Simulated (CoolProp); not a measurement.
The fluid at 293.15 K and 0.00996 MPa expands adiabatically to 0.00207 MPa with isentropic efficiency 0.85. The same conditions are run with several fluids, on thermodynamics alone (safety and materials aside).

The numbers come from the reference Helmholtz-energy equation of state of each fluid (acetone: Lemmon 2006; R152A: Outcalt 1996; C2F6 (R116): Lemmon 2006) in CoolProp.

**Question.** Rank acetone, R152A, C2F6 (R116) by work (kJ/kg), highest first.

**Answer.** acetone (50.9), R152A (44.5), C2F6 (R116) (22.1)

```
fluid        final temperature (K)  final density (kg/m³)
-----------  ---------------------  ---------------------
acetone                      250.4                 0.0580
R152A                        246.4                 0.0668
C2F6 (R116)                  263.1                  0.131
```
